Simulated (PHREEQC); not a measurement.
Part of a PHREEQC output (ion-association model, phreeqc.dat) (species under 1e-09 mol/kgw left out):

```
Initial solution 1.

-----------------------------Solution composition------------------------------

	Elements           Molality       Moles

	F                 1.013e-01   1.013e-01
	N(-3)             3.200e-02   3.200e-02
	P                 3.500e-03   3.500e-03
	S(6)              2.700e-05   2.700e-05
	Si                1.600e-02   1.600e-02

----------------------------Description of solution----------------------------

                                       pH  =   2.533      Charge balance
                                       pe  =   4.000
    Specific Conductance (µS/cm,  35°C)  = 4005
                        Density (g/cm³)  =   0.99585
                               Volume (L)  =   1.00749
                        Activity of water  =   0.999
                 Ionic strength (mol/kgw)  =   5.128e-02
                       Mass of water (kg)  =   1.000e+00
                 Total alkalinity (eq/kg)  =  -7.285e-02
                       Temperature (°C)  =  35.00
                  Electrical balance (eq)  =   1.176e-12
 Percent error, 100*(Cat-|An|)/(Cat+|An|)  =   0.00
                               Iterations  =  13
                                  Total H  = 1.111577e+02
                                  Total O  = 5.552103e+01

----------------------------Distribution of species----------------------------

                                               Log       Log       Log    mole V
   Species          Molality    Activity  Molality  Activity     Gamma  cm³/mol

   H+              3.443e-03   2.929e-03    -2.463    -2.533    -0.070      0.00
   H2O             5.551e+01   9.990e-01     1.744    -0.000     0.000     18.12
F             1.013e-01
   SiF6-2          1.582e-02   7.193e-03    -1.801    -2.143    -0.342     43.80
   HF              5.100e-03   5.161e-03    -2.292    -2.287     0.005     12.90
   F-              1.212e-03   9.779e-04    -2.917    -3.010    -0.093     -1.09
   HF2-            2.531e-05   2.068e-05    -4.597    -4.685    -0.088     22.61
N(-3)         3.200e-02
   NH4+            3.200e-02   2.547e-02    -1.495    -1.594    -0.099     18.35
   NH4SO4-         3.557e-06   2.906e-06    -5.449    -5.537    -0.088     40.49
   NH3             9.692e-09   9.807e-09    -8.014    -8.008     0.005     24.72
P             3.500e-03
   H2PO4-          2.510e-03   2.070e-03    -2.600    -2.684    -0.084     33.23
   H3PO4           9.899e-04   1.002e-03    -3.004    -2.999     0.005     47.88
   HPO4-2          1.019e-07   4.632e-08    -6.992    -7.334    -0.342      7.11
S(6)          2.700e-05
   SO4-2           1.957e-05   8.855e-06    -4.708    -5.053    -0.344     16.29
   HSO4-           3.872e-06   3.163e-06    -5.412    -5.500    -0.088     41.01
   NH4SO4-         3.557e-06   2.906e-06    -5.449    -5.537    -0.088     40.49
Si            1.600e-02
   SiF6-2          1.582e-02   7.193e-03    -1.801    -2.143    -0.342     43.80
   H4SiO4          1.772e-04   1.793e-04    -3.752    -3.747     0.005     51.34

------------------------------Saturation indices-------------------------------

  Phase               SI** log IAP   log K(308 K,   1 atm)

  Chalcedony       -0.31     -3.75   -3.44  SiO2
  H2(g)           -13.14    -16.26   -3.12  H2
  H2O(g)           -1.26     -0.00    1.26  H2O
  NH3(g)           -9.60     -8.01    1.60  NH3
  O2(g)           -53.78    -56.74   -2.96  O2
  Quartz            0.09     -3.75   -3.84  SiO2
  SiO2(a)          -1.11     -3.75   -2.63  SiO2

**For a gas, SI = log10(fugacity). Fugacity = pressure * phi / 1 atm.
  For ideal gases, phi = 1.
```

### Question
What share of the P does its main species hold, and what mean charge does dissolved P carry?

### Answer
H2PO4- holds 72 % of the P; over all its species the charge per P is -0.72.

No solid was allowed to form. The solution is supersaturated, for example in Quartz (slow to form), so a real one may precipitate; this is no full list. SiF6-2 is the database's only silicon fluoride. Rows of some solids may be left out of the saturation table. The pe isn't typed and stays at its default of 4, so the indices of metals, sulfur and redox gases mean little. The printed conductance leaves out ions that have no diffusion coefficient in the database. Solids whose constants lack an enthalpy keep their 25 °C log K in the table.
